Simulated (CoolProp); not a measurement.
The fluid at 322.83 K and 1.64 MPa flows at 5.7 m/s in a round tube of 12.7 mm bore and 15 µm roughness, fully developed (64/Re and Nu = 3.66 if laminar; Colebrook and Gnielinski if turbulent). The same conditions are run with several fluids, on thermodynamics alone (safety and materials aside).

Values from CoolProp's reference Helmholtz-energy equation of state of each fluid (R142b: Lemmon 2006; isobutane: Bücker 2006; R152A: Outcalt 1996; n-dodecane: Lemmon 2004; R141b: Lemmon 2006).

Rank R142b, isobutane, R152A, n-dodecane, R141b by Reynolds number, highest first.

R152A (494000), R142b (422000), isobutane (315000), R141b (271000), n-dodecane (56200)

```json
[
 {"fluid": "R142b", "Darcy friction factor": "0.0211", "pressure drop (Pa/m)": "28300", "heat-transfer coefficient (W/(m² K))": "12000", "mass flow (kg/h)": "2730"},
 {"fluid": "isobutane", "Darcy friction factor": "0.0213", "pressure drop (Pa/m)": "14200", "heat-transfer coefficient (W/(m² K))": "10500", "mass flow (kg/h)": "1350"},
 {"fluid": "R152A", "Darcy friction factor": "0.0210", "pressure drop (Pa/m)": "22400", "heat-transfer coefficient (W/(m² K))": "15300", "mass flow (kg/h)": "2170"},
 {"fluid": "n-dodecane", "Darcy friction factor": "0.0242", "pressure drop (Pa/m)": "22500", "heat-transfer coefficient (W/(m² K))": "5850", "mass flow (kg/h)": "1890"},
 {"fluid": "R141b", "Darcy friction factor": "0.0214", "pressure drop (Pa/m)": "32500", "heat-transfer coefficient (W/(m² K))": "10100", "mass flow (kg/h)": "3090"}
]
```

Transport values come from each fluid's own correlations; those of R142b, R152A, R141b are estimates that may be off by 10 % or more.
